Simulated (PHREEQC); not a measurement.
PHREEQC input (ion-association model, phreeqc.dat):

```
SOLUTION 1
  temp 20
  units mol/kgw
  pH 7 charge
  Cl 1.672
  N(-3) 0.072
  S(6) 0.021
  Na 0.042
  K 1.6
END
```

Output (species under 1e-10 mol/kgw left out):

```
Initial solution 1.

-----------------------------Solution composition------------------------------

	Elements           Molality       Moles

	Cl                1.672e+00   1.672e+00
	K                 1.600e+00   1.600e+00
	N(-3)             7.200e-02   7.200e-02
	Na                4.200e-02   4.200e-02
	S(6)              2.100e-02   2.100e-02

----------------------------Description of solution----------------------------

                                       pH  =   5.603      Charge balance
                                       pe  =   4.000
    Specific Conductance (µS/cm,  20°C)  = 125359
                        Density (g/cm³)  =   1.07098
                               Volume (L)  =   1.05149
                        Activity of water  =   0.942
                 Ionic strength (mol/kgw)  =   1.712e+00
                       Mass of water (kg)  =   1.000e+00
                 Total alkalinity (eq/kg)  =   3.796e-12
                       Temperature (°C)  =  20.00
                  Electrical balance (eq)  =   2.046e-10
 Percent error, 100*(Cat-|An|)/(Cat+|An|)  =   0.00
                               Iterations  =   5
                                  Total H  = 1.113004e+02
                                  Total O  = 5.559022e+01

----------------------------Distribution of species----------------------------

                                               Log       Log       Log    mole V
   Species          Molality    Activity  Molality  Activity     Gamma  cm³/mol

   H+              3.416e-06   2.497e-06    -5.466    -5.603    -0.136      0.00
   OH-             4.752e-09   2.584e-09    -8.323    -8.588    -0.265     -1.31
   H2O             5.551e+01   9.423e-01     1.744    -0.026     0.000     18.05
Cl            1.672e+00
   Cl-             1.672e+00   9.851e-01     0.223    -0.007    -0.230     19.02
K             1.600e+00
   K+              1.589e+00   9.167e-01     0.201    -0.038    -0.239     10.06
   KSO4-           1.077e-02   6.804e-03    -1.968    -2.167    -0.200     35.11
N(-3)         7.200e-02
   NH4+            7.145e-02   3.425e-02    -1.146    -1.465    -0.319     18.56
   NH4SO4-         5.419e-04   5.093e-04    -3.266    -3.293    -0.027     42.48
   NH3             3.679e-06   5.457e-06    -5.434    -5.263     0.171     24.19
Na            4.200e-02
   Na+             4.171e-02   3.310e-02    -1.380    -1.480    -0.100     -0.18
   NaSO4-          2.936e-04   1.854e-04    -3.532    -3.732    -0.200     26.02
S(6)          2.100e-02
   KSO4-           1.077e-02   6.804e-03    -1.968    -2.167    -0.200     35.11
   SO4-2           9.391e-03   1.154e-03    -2.027    -2.938    -0.910     18.40
   NH4SO4-         5.419e-04   5.093e-04    -3.266    -3.293    -0.027     42.48
   NaSO4-          2.936e-04   1.854e-04    -3.532    -3.732    -0.200     26.02
   HSO4-           2.679e-07   2.518e-07    -6.572    -6.599    -0.027     40.94

------------------------------Saturation indices-------------------------------

  Phase               SI** log IAP   log K(293 K,   1 atm)

  H2(g)           -19.25    -22.33   -3.09  H2
  H2O(g)           -1.66     -0.03    1.63  H2O
  Halite           -3.05     -1.49    1.57  NaCl
  NH3(g)           -7.17     -5.26    1.90  NH3
  O2(g)           -46.55    -49.41   -2.85  O2
  Sylvite          -0.92     -0.04    0.87  KCl

**For a gas, SI = log10(fugacity). Fugacity = pressure * phi / 1 atm.
  For ideal gases, phi = 1.
```

No solid was allowed to form. The ionic strength is past about 0.7 mol/kgw, beyond the range of this activity model, so the values are rough. Species that the database lacks are ignored. Rows of some solids may be left out of the saturation table. The pe isn't typed and stays at its default of 4, so the indices of metals, sulfur and redox gases mean little.
